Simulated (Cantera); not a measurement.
Cantera run, input and output.

```python
import numpy as np
import cantera as ct

gas = ct.Solution("gri30.yaml")
gas.TPX = 650, 101325, {'C2H4': 1, 'O2': 4.92, 'N2': 18.5}
inlet = ct.Reservoir(gas, clone=True)
gas.equilibrate("HP")  # start burning
reactor = ct.IdealGasConstPressureReactor(gas, energy="on", clone=False)
exhaust = ct.Reservoir(gas, clone=True)
tau = [0.033, 0.016, 0.0074, 0.0035, 0.0017, 0.0008, 0.00038, 0.00018, 8.7e-05, 4.1e-05][0]
for a, b in ((inlet, reactor), (reactor, exhaust)):
    ct.MassFlowController(a, b, mdot=lambda t: reactor.mass / tau)
net = ct.ReactorNet([reactor])
show = ['C2H4', 'O2', 'CH3', 'C2H', 'CH4']

rows = []
print(f"{'tau/s':>10s}{'T/K':>9s}" + "".join(f"{s:>11s}" for s in show))
for tau in [0.033, 0.016, 0.0074, 0.0035, 0.0017, 0.0008, 0.00038, 0.00018, 8.7e-05, 4.1e-05]:
    net.initial_time = 0.0
    net.advance(30 * tau)
    before = gas.X
    net.advance(40 * tau)
    drift = np.max(np.abs(gas.X - before) / (gas.X + 1e-9))
    rows.append([gas.T, *gas[show].X, drift])
    print(f"{tau:10.3e}{gas.T:9.1f}" + "".join(f"{x:11.3e}" for x in gas[show].X))
```

Result:

```
     tau/s      T/K       C2H4         O2        CH3        C2H        CH4
 3.300e-02   2073.8  4.126e-06  7.827e-02  3.968e-07  9.586e-09  5.699e-08
 1.600e-02   2059.8  6.586e-06  7.850e-02  6.851e-07  1.460e-08  8.253e-08
 7.400e-03   2037.3  1.057e-05  7.888e-02  1.189e-06  2.168e-08  1.201e-07
 3.500e-03   2006.3  1.673e-05  7.943e-02  2.003e-06  3.066e-08  1.784e-07
 1.700e-03   1966.9  2.655e-05  8.021e-02  3.315e-06  4.178e-08  2.831e-07
 8.000e-04   1915.6  4.474e-05  8.138e-02  5.701e-06  5.674e-08  5.232e-07
 3.800e-04   1855.0  7.969e-05  8.314e-02  1.009e-05  7.641e-08  1.134e-06
 1.800e-04   1784.6  1.564e-04  8.613e-02  1.913e-05  1.045e-07  2.979e-06
 8.700e-05   1704.4  3.534e-04  9.157e-02  4.032e-05  1.491e-07  9.636e-06
 4.100e-05   1583.1  1.329e-03  1.047e-01  1.277e-04  2.517e-07  6.114e-05
```

Cantera simulation using GRI-Mech 3.0 (53 species, 325 reactions); the numbers are that mechanism's predictions, not measurements. GRI-Mech 3.0 was tuned for natural gas; its chemistry of ethylene as a main component is partial and can be far from experiment.
